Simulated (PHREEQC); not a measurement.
PHREEQC input (ion-association model, wateq4f.dat):

```
SOLUTION 1
  temp 90
  units mol/kgw
  pH 7 charge
  S(6) 0.038
  F 0.0056
  Ag 0.0056
  Br 0.1
  Na 0.1
END
```

Output (species under 1e-08 mol/kgw left out):

```
Initial solution 1.

-----------------------------Solution composition------------------------------

	Elements           Molality       Moles

	Ag                5.600e-03   5.600e-03
	Br                1.000e-01   1.000e-01
	F                 5.600e-03   5.600e-03
	Na                1.000e-01   1.000e-01
	S(6)              3.800e-02   3.800e-02

----------------------------Description of solution----------------------------

                                       pH  =   1.518      Charge balance
                                       pe  =   4.000
                        Activity of water  =   0.995
                 Ionic strength (mol/kgw)  =   1.471e-01
                       Mass of water (kg)  =   1.000e+00
                 Total alkalinity (eq/kg)  =  -7.600e-02
                       Temperature (°C)  =  90.00
                  Electrical balance (eq)  =  -2.028e-14
 Percent error, 100*(Cat-|An|)/(Cat+|An|)  =  -0.00
                               Iterations  =  14
                                  Total H  = 1.110884e+02
                                  Total O  = 5.565822e+01

----------------------------Distribution of species----------------------------

                                               Log       Log       Log    mole V
   Species          Molality    Activity  Molality  Activity     Gamma  cm³/mol

   H+              3.849e-02   3.035e-02    -1.415    -1.518    -0.103      0.00
   H2O             5.551e+01   9.954e-01     1.744    -0.002     0.000     18.66
Ag            5.600e-03
   AgBr3-2         4.525e-03   1.288e-03    -2.344    -2.890    -0.546     (0)
   AgBr2-          1.064e-03   7.774e-04    -2.973    -3.109    -0.136     (0)
   AgBr            1.113e-05   1.152e-05    -4.953    -4.939     0.015     (0)
   Ag+             1.473e-08   1.076e-08    -7.832    -7.968    -0.136     (0)
Br            1.000e-01
   Br-             8.429e-02   6.157e-02    -1.074    -1.211    -0.136     (0)
   AgBr3-2         4.525e-03   1.288e-03    -2.344    -2.890    -0.546     (0)
   AgBr2-          1.064e-03   7.774e-04    -2.973    -3.109    -0.136     (0)
   AgBr            1.113e-05   1.152e-05    -4.953    -4.939     0.015     (0)
F             5.600e-03
   HF              5.535e-03   5.726e-03    -2.257    -2.242     0.015     (0)
   F-              4.891e-05   3.430e-05    -4.311    -4.465    -0.154     (0)
   H2F2            6.140e-06   6.352e-06    -5.212    -5.197     0.015     (0)
   NaF             1.380e-06   1.427e-06    -5.860    -5.845     0.015     (0)
   HF2-            1.158e-06   8.122e-07    -5.936    -6.090    -0.154     (0)
Na            1.000e-01
   Na+             9.902e-02   7.232e-02    -1.004    -1.141    -0.136     (0)
   NaSO4-          9.832e-04   7.261e-04    -3.007    -3.139    -0.132     (0)
   NaF             1.380e-06   1.427e-06    -5.860    -5.845     0.015     (0)
S(6)          3.800e-02
   HSO4-           3.196e-02   2.308e-02    -1.495    -1.637    -0.141     (0)
   SO4-2           5.058e-03   1.428e-03    -2.296    -2.845    -0.549     (0)
   NaSO4-          9.832e-04   7.261e-04    -3.007    -3.139    -0.132     (0)

------------------------------Saturation indices-------------------------------

  Phase               SI** log IAP   log K(363 K,   1 atm)

  Ag2O            -24.11    -12.90   11.21  Ag2O
  AgF:4H2O        -13.55    -12.44    1.11  AgF:4H2O
  AgMetal          -1.77    -11.97  -10.20  Ag
  Bromyrite         0.45     -9.18   -9.62  AgBr
  H2(g)           -11.04    -14.42   -3.38  H2
  H2O(g)           -0.13     -0.00    0.13  H2O
  Mirabilite       -6.52     -5.15    1.38  Na2SO4:10H2O
  O2(g)           -43.22    -46.33   -3.11  O2
  Thenardite       -4.87     -5.13   -0.25  Na2SO4

**For a gas, SI = log10(fugacity). Fugacity = pressure * phi / 1 atm.
  For ideal gases, phi = 1.
```

No solid was allowed to form. Examples of supersaturated solids here: Bromyrite. Others may be too. Complexes and solids missing from the database can't appear. At this temperature some constants are extrapolated from 25 °C, and those without enthalpy data are left unchanged. Rows of some solids may be left out of the saturation table. The pe isn't typed and stays at its default of 4, so the indices of metals, sulfur and redox gases mean little. Solids whose constants lack an enthalpy keep their 25 °C log K in the table.
